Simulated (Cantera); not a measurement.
# Thermodynamics of silicon carbide growth, feed CH₃SiCl₃ + CH₄ + H₂

Feed: 1 mol CH₃SiCl₃, 0.56 mol CH₄, 930 mol H₂.

Cantera equilibrium calculation (NASA polynomials, part measured and part estimated; ideal gas, pure solids and liquids). Candidate condensed phases: C, C₆H₆, C₇H₈, C₈H₁₈, Si, SiC; 109 gas species. The feed counts by its element totals alone. The tables' values for SiCl₃ are old estimates. The numbers say what is thermodynamically allowed, not how fast it happens.

Stable condensed phases:

```
T in °C \ P in Pa
            100    200    400    790   1600   3200   6300  13000  25000  50000 100000
   2225       A      A      A      A      A      A      A      A      A      A      A
   2175       A      A      A      A      A      A      A      A      A      A      A
   2125       A      A      A      A      A      A      A      A      A      A      A
   2075       A      A      A      A      A      A      A      A      A      A      A
   2025       A      A      A      A      A      A      A      A      A      A      B
   1975       A      A      A      A      A      A      A      A      B      B      B
   1925       A      A      A      A      A      A      A      B      B      B      B
   1875       A      A      A      A      A      A      B      B      B      B      B
   1825       A      A      A      A      B      B      B      B      B      B      B
   1775       A      A      A      B      B      B      B      B      B      B      B
   1725       C      C      B      B      B      B      B      B      B      B      B
```

A: gas only; B: SiC; C: C.
